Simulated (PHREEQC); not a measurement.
Solution (25 °C): 0.014 mol CaSO4, 0.031 mol Na2HPO4 and 0.00016 mol NaCl per kg of water. Closed to the air; pH follows from the charge balance.

Equilibrium calculation in PHREEQC: ion-association model, phreeqc.dat.

Problem. Give the saturation index SI = log(IAP/K) of Gypsum (CaSO4:2H2O), Hydroxyapatite (Ca5(PO4)3OH), before anything precipitates. Which could form?

Solution. Gypsum -0.57; Hydroxyapatite +14.91. Supersaturated: Hydroxyapatite. (pH 7.95.)

A positive SI says that a solid can form, not how fast.
